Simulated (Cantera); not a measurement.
An adiabatic, constant-pressure homogeneous reactor starts with C2H4 : O2 : N2 = 0.69 : 1.5 : 5.64 (molar parts), at 1275 K and 1000000 Pa.

Model: GRI-Mech 3.0 (53 species, 325 reactions), integrated in Cantera. GRI-Mech 3.0 was tuned for natural gas; its chemistry of ethylene as a main component is partial and can be far from experiment.

**Question.** Predict: time of steepest temperature rise; temperature at 0.200 s; equilibrium temperature; x(O2) at 0.200 s; x(OH) at 0.200 s; x(N2O) at 0.200 s.

**Answer.** 
```
Quantity                                                             Value
---------------------------------  ---------------------------------------
time of steepest temperature rise                                 0.161 ms
temperature at 0.200 s                                              2922 K
equilibrium temperature                                             2922 K
x(O2) at 0.200 s                   0.00153 (gas-phase equilibrium 0.00153)
x(OH) at 0.200 s                   0.00807 (gas-phase equilibrium 0.00807)
x(N2O) at 0.200 s                  5.55e-7 (gas-phase equilibrium 5.55e-7)
```
